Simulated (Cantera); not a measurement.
## Reactions in the system Cl-F-Sr

Standard-state values (1 bar) from the NASA 1993 polynomials, evaluated with Cantera. Values are per mole of reaction as written; species without (g) are pure solids or liquids, kept so even where they would boil at 1 bar.

2 F(g) + SrCl2 ⇌ SrF2 + Cl2(g)

```
T (K)  ΔH° (kJ)  ΔS° (J/K)  ΔG° (kJ)  log10 K   condensed phases
-----  --------  ---------  --------  -------  -----------------
300      -547.3     -127.0    -509.2    88.66  SrCl2(s), SrF2(s)
1175     -586.9     -171.3    -385.7    17.14  SrCl2(l), SrF2(s)
1250     -587.3     -171.6    -372.8    15.58  SrCl2(l), SrF2(s)
1325     -586.9     -171.3    -359.9    14.19  SrCl2(l), SrF2(s)
1400     -585.6     -170.3    -347.1    12.95  SrCl2(l), SrF2(s)
1475     -583.6     -168.9    -334.4    11.84  SrCl2(l), SrF2(s)
1550     -581.2     -167.4    -321.8    10.84  SrCl2(l), SrF2(s)
1625     -578.8     -165.8    -309.3     9.94  SrCl2(l), SrF2(s)
1700     -577.0     -164.8    -296.9     9.12  SrCl2(l), SrF2(s)
1775     -547.2     -147.7    -285.0     8.39  SrCl2(l), SrF2(l)
1850     -547.8     -148.1    -273.9     7.73  SrCl2(l), SrF2(l)
```
